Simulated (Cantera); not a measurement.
A counterflow diffusion flame at 2100 Torr, nozzles 20 mm apart: fuel side C₂H₆ : N₂ = 1 : 0.39 (molar parts) at 300 K, oxidiser side O₂ : N₂ = 0.19 : 0.81 (molar parts) at 750 K, fuel mass flux 1.9 times the oxidiser's; mixture-averaged transport, no radiation.

Computed with Cantera and GRI-Mech 3.0 (53 species, 325 reactions). GRI-Mech 3.0 has no aromatics or soot, which form on the fuel side of real flames. The maximum strain rate includes the flame's own expansion and is several times the mean.

x: mole fraction; the columns are a selection and need not sum to one.

```json
[
 {"oxidiser flux (kg/m²/s)": "0.7", "max strain (1/s)": "277", "mean strain (1/s)": "47.2", "T max (K)": "2193", "peak x OH": "0.00636", "peak x H": "0.00241", "peak x NO": "0.000327", "peak x CO": "0.0521", "peak x C₂H₂": "0.0382"},
 {"oxidiser flux (kg/m²/s)": "1.1", "max strain (1/s)": "426", "mean strain (1/s)": "74.1", "T max (K)": "2168", "peak x OH": "0.00655", "peak x H": "0.00268", "peak x NO": "0.000304", "peak x CO": "0.0518", "peak x C₂H₂": "0.0361"},
 {"oxidiser flux (kg/m²/s)": "1.6", "max strain (1/s)": "?", "mean strain (1/s)": "108", "T max (K)": "2148", "peak x OH": "0.00670", "peak x H": "?", "peak x NO": "0.000284", "peak x CO": "0.0517", "peak x C₂H₂": "0.0342"},
 {"oxidiser flux (kg/m²/s)": "2.5", "max strain (1/s)": "929", "mean strain (1/s)": "168", "T max (K)": "2124", "peak x OH": "0.00685", "peak x H": "0.00325", "peak x NO": "0.000258", "peak x CO": "0.0520", "peak x C₂H₂": "0.0318"},
 {"oxidiser flux (kg/m²/s)": "3.8", "max strain (1/s)": "1380", "mean strain (1/s)": "256", "T max (K)": "2097", "peak x OH": "0.00687", "peak x H": "0.00353", "peak x NO": "0.000228", "peak x CO": "0.0523", "peak x C₂H₂": "0.0294"},
 {"oxidiser flux (kg/m²/s)": "5.8", "max strain (1/s)": "?", "mean strain (1/s)": "391", "T max (K)": "2067", "peak x OH": "0.00678", "peak x H": "0.00378", "peak x NO": "?", "peak x CO": "0.0529", "peak x C₂H₂": "?"},
 {"oxidiser flux (kg/m²/s)": "8.9", "max strain (1/s)": "3030", "mean strain (1/s)": "600", "T max (K)": "2032", "peak x OH": "0.00655", "peak x H": "0.00397", "peak x NO": "0.000152", "peak x CO": "0.0538", "peak x C₂H₂": "0.0236"}
]
```

Question: What belongs in the gaps?

Answer: 
- 1.6, max strain (1/s): 609
- 1.6, peak x H: 0.00293
- 5.8, max strain (1/s): 2040
- 5.8, peak x NO: 0.000192
- 5.8, peak x C₂H₂: 0.0267
